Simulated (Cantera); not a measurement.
Cantera with NASA thermochemical tables; ideal gases at 1 bar, condensed phases pure. Values are per mole of reaction as written; species without (g) are pure solids or liquids, kept so even where they would boil at 1 bar.

**Question.** Between 2175 and 2775 K, where is each reaction favourable under standard conditions?
- 4 F(g) + N2O(g) + SrF2 = 2 NF3(g) + SrO

**Answer.** 
- 4 F(g) + N2O(g) + SrF2 = 2 NF3(g) + SrO: ΔG° is 815 kJ at 2175 K and 1071 kJ at 2775 K; it stays positive (K < 1). ΔH° is -113 kJ and ΔS° -427 J/K at 2775 K.
